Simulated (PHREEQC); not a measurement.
# Hard or scaling water (model solution)

Solution (25 °C): 0.00099 mol CaSO4, 0.00039 mol NaF and 0.00036 mol MgSO4 per kg of water. Closed to the air; pH follows from the charge balance.

Model: ion-association model, wateq4f.dat, run in PHREEQC.

Q: Give the saturation index SI = log(IAP/K) of Fluorite (CaF2), Gypsum (CaSO4:2H2O), Epsomite (MgSO4:7H2O), before anything precipitates. Which could form?

A: Fluorite +0.51; Gypsum -1.66; Epsomite -4.56. Supersaturated: Fluorite. (pH 7.08.)
